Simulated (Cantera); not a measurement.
Cantera run, input and output.

```python
import numpy as np
import cantera as ct

gas = ct.Solution("gri30.yaml")
gas.TPX = 1500, 1000000, {'C2H4': 1, 'O2': 1.3, 'N2': 4.9}
reactor = ct.IdealGasReactor(gas, energy="on", clone=False)
net = ct.ReactorNet([reactor])
net.rtol, net.atol = 1e-08, 1e-16
show = ['C2H4', 'O2', 'NO', 'NO2', 'CH2CO', 'CH2O', 'N2O']
times = np.geomspace(4e-06, 2, 14)

steps = ct.SolutionArray(gas, extra=["t"])
rows = []
print(f"{'t/s':>10s}{'T/K':>9s}{'P/Pa':>11s}" + "".join(f"{s:>11s}" for s in show))
for t in times:
    while net.time < t:
        t_next = net.step()
        steps.append(gas.state, t=t_next)
    rows.append([np.interp(t, steps.t, y) for y in (steps.T, steps.P, *steps(*show).X.T)])
    print(f"{t:10.3e}{rows[-1][0]:9.1f}{rows[-1][1]:11.4g}" + "".join(f"{x:11.3e}" for x in rows[-1][2:]))
rate = np.gradient(steps.T, steps.t)
print("integrator steps:", len(steps.t))
if steps.T.max() > steps.T[0] + 200:
    print(f"time of steepest temperature rise: {steps.t[rate.argmax()]:.4e} s")
gas.TPX = 1500, 1000000, {'C2H4': 1, 'O2': 1.3, 'N2': 4.9}
gas.equilibrate("UV")
print(f"equilibrium (UV): T = {gas.T:.1f} K  " + "  ".join(f"{s} {gas[s].X[0]:.3e}" for s in show))
```

Output:

```
       t/s      T/K       P/Pa       C2H4         O2         NO        NO2      CH2CO       CH2O        N2O
 4.000e-06   1520.2  1.016e+06  1.339e-01  1.754e-01  1.628e-10  2.633e-12  1.697e-03  1.082e-03  2.532e-09
 1.098e-05   3064.1  2.546e+06  4.691e-09  1.290e-05  9.926e-04  2.211e-08  6.737e-08  4.209e-07  3.779e-07
 3.012e-05   3062.9  2.547e+06  1.110e-13  1.416e-05  6.256e-04  1.433e-08  6.636e-11  3.515e-07  1.276e-07
 8.264e-05   3065.0  2.548e+06  9.768e-14  1.446e-05  3.782e-04  8.747e-09  5.922e-11  3.513e-07  8.784e-08
 2.268e-04   3065.1  2.548e+06  9.687e-14  1.449e-05  3.578e-04  8.282e-09  5.878e-11  3.513e-07  8.538e-08
 6.223e-04   3065.1  2.548e+06  9.687e-14  1.449e-05  3.577e-04  8.281e-09  5.878e-11  3.513e-07  8.537e-08
 1.707e-03   3065.1  2.548e+06  9.687e-14  1.449e-05  3.577e-04  8.281e-09  5.878e-11  3.513e-07  8.537e-08
 4.685e-03   3065.1  2.548e+06  9.687e-14  1.449e-05  3.577e-04  8.281e-09  5.878e-11  3.513e-07  8.537e-08
 1.286e-02   3065.1  2.548e+06  9.687e-14  1.449e-05  3.577e-04  8.281e-09  5.878e-11  3.513e-07  8.537e-08
 3.528e-02   3065.1  2.548e+06  9.687e-14  1.449e-05  3.577e-04  8.281e-09  5.878e-11  3.513e-07  8.537e-08
 9.680e-02   3065.1  2.548e+06  9.687e-14  1.449e-05  3.577e-04  8.281e-09  5.878e-11  3.513e-07  8.537e-08
 2.656e-01   3065.1  2.548e+06  9.687e-14  1.449e-05  3.577e-04  8.281e-09  5.878e-11  3.513e-07  8.537e-08
 7.289e-01   3065.1  2.548e+06  9.687e-14  1.449e-05  3.577e-04  8.281e-09  5.878e-11  3.513e-07  8.537e-08
 2.000e+00   3065.1  2.548e+06  9.687e-14  1.449e-05  3.577e-04  8.281e-09  5.878e-11  3.513e-07  8.537e-08
integrator steps: 1585
time of steepest temperature rise: 4.9058e-06 s
equilibrium (UV): T = 3065.1 K  C2H4 1.051e-13  O2 1.449e-05  NO 3.577e-04  NO2 8.281e-09  CH2CO 6.372e-11  CH2O 3.513e-07  N2O 8.538e-08
```

Detailed kinetics in Cantera: GRI-Mech 3.0 (53 species, 325 reactions). GRI-Mech 3.0 was tuned for natural gas; its chemistry of ethylene as a main component is partial and can be far from experiment. Above 3000 K some thermodynamic fits are extrapolated.
